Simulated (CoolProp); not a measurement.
A simple Rankine cycle with CF3OCH3 (HFE-143m): condensing at 305.15 K, boiler at 1.84 MPa, turbine inlet 346.3 K, turbine efficiency 0.9, pump efficiency 0.8, no recuperator. Each further row changes one setting.

Computed with CoolProp (reference Helmholtz-energy equation of state, Akasaka 2012).

```tsv
case	thermal efficiency (%)	net work (kJ/kg)	heat in (kJ/kg)	turbine exit temperature (K)	volume ratio over the turbine
as stated	8.6	16.4	191	307.9	2.90
turbine inlet 366.3 K	8.7	19.1	219	330.8	2.75
condensing temperature 297.15 K	10.1	20.6	203	300.3	3.66
boiler pressure 1.29 MPa	5.8	12.0	205	324.7	1.88
turbine efficiency 0.8	7.5	14.4	191	309.6	2.93
```
